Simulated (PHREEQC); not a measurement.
Predominance of As at 25 °C: total As 0.0002 mol/kgw, in an inert sodium salt; pH is set by adding NaOH or an inert acid, and the ionic strength runs from 0.10 to 0.25 mol/kgw over the map. No CO2 enters from the air. The second axis is pe, inside the stability field of water, with full redox equilibrium. Only these solids could form: Arsenolite, As_native.  Each point names the form that holds most of the As.

The numbers come from PHREEQC with the ion-association model, wateq4f.dat.

At pe = -10, how does the predominant form change with pH (grid from 11 to 13, step 1)?

As_native (solid) at pH 11; H2AsO3- at pH 12; AsO4-3 at pH 13.

At pe = 5, how does the predominant form change with pH (grid from 1 to 13, step 1)?

H3AsO3 (aq) at pH 1 to 3; H2AsO4- at pH 4 to 6; HAsO4-2 at pH 7 to 11; AsO4-3 at pH 12 to 13.

Phases and species missing from the database can't appear, and slow reactions may keep a real system off this map.
